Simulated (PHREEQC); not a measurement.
PHREEQC input (ion-association model, wateq4f.dat):

```
SOLUTION_SPECIES
  PO4-3 + 3H+ = H3PO4  # constants of phreeqc.dat
    -log_k 21.721
    -delta_h -10.1 kJ
SOLUTION 1
  temp 25
  units mol/kgw
  pH 7 charge
  F 0.0159
  Si 0.0023
  N(-3) 0.0046
  B 0.052
  Cl 0.003
  P 0.0022
END
```

Output (species under 1e-10 mol/kgw left out):

```
Initial solution 1.

-----------------------------Solution composition------------------------------

	Elements           Molality       Moles

	B                 5.200e-02   5.200e-02
	Cl                3.000e-03   3.000e-03
	F                 1.590e-02   1.590e-02
	N(-3)             4.600e-03   4.600e-03
	P                 2.200e-03   2.200e-03
	Si                2.300e-03   2.300e-03

----------------------------Description of solution----------------------------

                                       pH  =   2.411      Charge balance
                                       pe  =   4.000
                        Activity of water  =   0.999
                 Ionic strength (mol/kgw)  =   9.097e-03
                       Mass of water (kg)  =   1.000e+00
                 Total alkalinity (eq/kg)  =  -1.650e-02
                       Temperature (°C)  =  25.00
                  Electrical balance (eq)  =  -3.522e-11
 Percent error, 100*(Cat-|An|)/(Cat+|An|)  =  -0.00
                               Iterations  =   8
                                  Total H  = 1.111968e+02
                                  Total O  = 5.567017e+01

----------------------------Distribution of species----------------------------

                                               Log       Log       Log    mole V
   Species          Molality    Activity  Molality  Activity     Gamma  cm³/mol

   H+              4.234e-03   3.880e-03    -2.373    -2.411    -0.038      0.00
   H2O             5.551e+01   9.988e-01     1.744    -0.001     0.000     18.07
B             5.200e-02
   H3BO3           4.842e-02   4.852e-02    -1.315    -1.314     0.001     (0)
   BF4-            2.406e-03   2.169e-03    -2.619    -2.664    -0.045     (0)
   BF3OH-          6.045e-04   5.449e-04    -3.219    -3.264    -0.045     (0)
   BF2(OH)2-       5.643e-04   5.086e-04    -3.248    -3.294    -0.045     (0)
   BF(OH)3-        5.390e-06   4.858e-06    -5.268    -5.314    -0.045     (0)
   H2BO3-          7.984e-09   7.196e-09    -8.098    -8.143    -0.045     (0)
Cl            3.000e-03
   Cl-             3.000e-03   2.713e-03    -2.523    -2.567    -0.044     (0)
F             1.590e-02
   BF4-            2.406e-03   2.169e-03    -2.619    -2.664    -0.045     (0)
   HF              1.460e-03   1.464e-03    -2.835    -2.835     0.001     (0)
   BF3OH-          6.045e-04   5.449e-04    -3.219    -3.264    -0.045     (0)
   BF2(OH)2-       5.643e-04   5.086e-04    -3.248    -3.294    -0.045     (0)
   F-              2.782e-04   2.515e-04    -3.556    -3.599    -0.044     (0)
   SiF6-2          2.624e-04   1.781e-04    -3.581    -3.749    -0.168     (0)
   H2F2            5.570e-06   5.582e-06    -5.254    -5.253     0.001     (0)
   BF(OH)3-        5.390e-06   4.858e-06    -5.268    -5.314    -0.045     (0)
   HF2-            1.562e-06   1.412e-06    -5.806    -5.850    -0.044     (0)
N(-3)         4.600e-03
   NH4+            4.600e-03   4.166e-03    -2.337    -2.380    -0.043     (0)
   NH3             6.119e-10   6.119e-10    -9.213    -9.213     0.000     (0)
P             2.200e-03
   H2PO4-          1.449e-03   1.317e-03    -2.839    -2.880    -0.042     (0)
   H3PO4           7.507e-04   7.523e-04    -3.125    -3.124     0.001     (0)
   HPO4-2          3.104e-08   2.107e-08    -7.508    -7.676    -0.168     (0)
Si            2.300e-03
   H4SiO4          2.038e-03   2.042e-03    -2.691    -2.690     0.001     (0)
   SiF6-2          2.624e-04   1.781e-04    -3.581    -3.749    -0.168     (0)

------------------------------Saturation indices-------------------------------

  Phase               SI** log IAP   log K(298 K,   1 atm)

  Chalcedony        0.86     -2.69   -3.55  SiO2
  Cristobalite      0.90     -2.69   -3.59  SiO2
  H2(g)           -12.82    -15.97   -3.15  H2
  H2O(g)           -1.51     -0.00    1.51  H2O
  NH3(g)          -10.98     -9.21    1.77  NH3
  O2(g)           -57.54    -60.44   -2.89  O2
  Quartz            1.29     -2.69   -3.98  SiO2
  Silicagel         0.33     -2.69   -3.02  SiO2
  SiO2(a)           0.02     -2.69   -2.71  SiO2

**For a gas, SI = log10(fugacity). Fugacity = pressure * phi / 1 atm.
  For ideal gases, phi = 1.
```

Precipitation was switched off in this run. Examples of supersaturated solids here: Quartz (slow to form), Chalcedony (slow to form). Others may be too. Species that the database lacks are ignored. H3PO4, which wateq4f.dat lacks, is added to it with the constant of phreeqc.dat. SiF6-2 is the database's only silicon fluoride. Real BF4- forms and hydrolyses slowly; the run takes it at equilibrium. Rows of some solids may be left out of the saturation table. The pe isn't typed and stays at its default of 4, so the indices of metals, sulfur and redox gases mean little.
